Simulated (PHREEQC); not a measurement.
NaOH is added in steps, without added water, to 1 kg of water holding 0.089 mol NH4HF2, 8.3e-05 mol (NH4)2SiF6, 0.019 mol H3BO3 and 0.13 mol HCl, at 20 °C. Oxygen alone is held at its pressure in air (log pO2 = -0.68). No CO2 enters from the air. Solids allowed: Chalcedony, Halite. Others were left out.

Base run: PHREEQC, ion-association model, wateq4f.dat. Each further column changes one thing. The table gives pH.

```csv
NaOH added (mol),base,diluted 2-fold with water,H3BO3 left out,diluted 100-fold with water,no solid may form
0,1.30,1.58,___,2.96,1.30
0.054,1.96,3.04,2.19,12.78,1.96
0.108,3.01,6.10,2.87,___,3.01
0.162,4.52,10.81,3.43,13.23,4.52
0.198,5.58,12.56,3.99,13.31,5.58
0.252,9.08,12.96,___,___,9.08
0.306,10.08,13.15,10.93,___,10.08
0.36,12.51,13.29,12.71,13.55,12.51
```

Task: What belongs in the gaps?

Result: 
- 0, H3BO3 left out: 1.44
- 0.108, diluted 100-fold with water: 13.07
- 0.252, H3BO3 left out: 9.29
- 0.252, diluted 100-fold with water: 13.41
- 0.306, diluted 100-fold with water: 13.48

wateq4f.dat counts part of the HF as a dimer, H2F2, which phreeqc.dat doesn't know; its constant is uncertain. SiF6-2 is the database's only silicon fluoride. Real BF4- forms and hydrolyses slowly; the run takes it at equilibrium.
